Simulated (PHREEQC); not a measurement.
Solution A (0.013 mol/kgw CsOH, 3.6e-07 mol/kgw H4SiO4 and 3.3e-05 mol/kgw Na2CO3) is mixed with solution B (6.3 mmol/kgw HF, 12 mmol/kgw CsF and 0.72 mmol/kgw H3PO4) at 25 °C; shares are by mass of water, 1 kg in all. O2 is buffered at 0.21 atm. CO2 from the air is kept out. Only these solids could form: Chalcedony, Nahcolite, Natron.

The series has 11 steps of share of solution B, from 0 to 1.

Computed with PHREEQC (ion-association model, wateq4f.dat).

Problem. Between which two steps does the pH jump most, and from what to what?

Solution. Between share of solution B = 0.6 and 0.7: from 10.68 to 4.25.

Species that the database lacks are ignored. H3PO4, which wateq4f.dat lacks, is added to it with the constant of phreeqc.dat. SiF6-2 is the database's only silicon fluoride.
